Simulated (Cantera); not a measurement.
# Dilute partial oxidation

An isothermal, constant-pressure homogeneous reactor starts with 0.672 % C2H4, 3.36 % O2, 96.0 % N2, equivalence ratio 0.60, at 1048 K and 1.00 bar.

Computed with Cantera and GRI-Mech 3.0 (53 species, 325 reactions). GRI-Mech 3.0 was tuned for natural gas; its chemistry of ethylene as a main component is partial and can be far from experiment. The temperature is held fixed by assumption; the heat of reaction is taken as removed at once.

```json
[
 {"t (s)": "0.000300", "x C2H4": "0.00672", "x O2": "0.0336", "x CH4": "<1e-12", "x C2H": "<1e-12", "x CO": "<1e-12", "x H2O": "<1e-12", "x NO": "<1e-12"},
 {"t (s)": "0.000877", "x C2H4": "0.00672", "x O2": "0.0336", "x CH4": "<1e-12", "x C2H": "<1e-12", "x CO": "<1e-12", "x H2O": "<1e-12", "x NO": "<1e-12"},
 {"t (s)": "0.00256", "x C2H4": "0.00672", "x O2": "0.0336", "x CH4": "<1e-12", "x C2H": "<1e-12", "x CO": "<1e-12", "x H2O": "<1e-12", "x NO": "<1e-12"},
 {"t (s)": "0.00750", "x C2H4": "0.00672", "x O2": "0.0336", "x CH4": "<1e-12", "x C2H": "<1e-12", "x CO": "3.21e-12", "x H2O": "1.43e-12", "x NO": "<1e-12"},
 {"t (s)": "0.0219", "x C2H4": "0.00672", "x O2": "0.0336", "x CH4": "1.68e-11", "x C2H": "<1e-12", "x CO": "6.45e-11", "x H2O": "2.92e-11", "x NO": "<1e-12"},
 {"t (s)": "0.0641", "x C2H4": "0.00672", "x O2": "0.0336", "x CH4": "3.28e-8", "x C2H": "<1e-12", "x CO": "1.48e-7", "x H2O": "7.40e-8", "x NO": "<1e-12"},
 {"t (s)": "0.187", "x C2H4": "<1e-12", "x O2": "0.0141", "x CH4": "<1e-12", "x C2H": "<1e-12", "x CO": "0.00137", "x H2O": "0.0134", "x NO": "1.48e-8"},
 {"t (s)": "0.548", "x C2H4": "<1e-12", "x O2": "0.0135", "x CH4": "<1e-12", "x C2H": "<1e-12", "x CO": "0.000148", "x H2O": "0.0134", "x NO": "1.34e-8"},
 {"t (s)": "1.60", "x C2H4": "<1e-12", "x O2": "0.0134", "x CH4": "<1e-12", "x C2H": "<1e-12", "x CO": "1.19e-5", "x H2O": "0.0134", "x NO": "1.29e-8"},
 {"t (s)": "4.68", "x C2H4": "<1e-12", "x O2": "0.0134", "x CH4": "<1e-12", "x C2H": "<1e-12", "x CO": "5.33e-7", "x H2O": "0.0134", "x NO": "1.63e-8"},
 {"t (s)": "13.7", "x C2H4": "<1e-12", "x O2": "0.0134", "x CH4": "<1e-12", "x C2H": "<1e-12", "x CO": "1.13e-8", "x H2O": "0.0134", "x NO": "1.77e-8"},
 {"t (s)": "40.0", "x C2H4": "<1e-12", "x O2": "0.0134", "x CH4": "<1e-12", "x C2H": "<1e-12", "x CO": "8.00e-11", "x H2O": "0.0134", "x NO": "1.78e-8"}
]
```
x: mole fraction; the columns are a selection and need not sum to one.

Equilibrium at this temperature and pressure: C2H4 <1e-12, O2 0.0134, CH4 <1e-12, C2H <1e-12, CO 3.37e-11, H2O 0.0134, NO 1.45e-5 (gas phase only).
